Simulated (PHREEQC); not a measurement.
A solution holds 11 mmol/kgw NaHCO3, 0.04 mmol/kgw K2HPO4 and 46 mmol/kgw NaCl, at 20 °C. Closed to the air; pH follows from the charge balance.

Equilibrium calculation in PHREEQC: ion-association model, wateq4f.dat.

Precipitation was switched off in this run.

**Question.** Estimate the pH, ionic strength.

**Answer.** pH 8.14; ionic strength 0.0570 mol/kgw.

**Question.** In which forms is C present?

**Answer.** HCO3- 95 %, NaHCO3 2.0 %, CO2 1.4 %, CO3-2 1.0 % of the C.

H3PO4, which wateq4f.dat lacks, is added to it with the constant of phreeqc.dat.
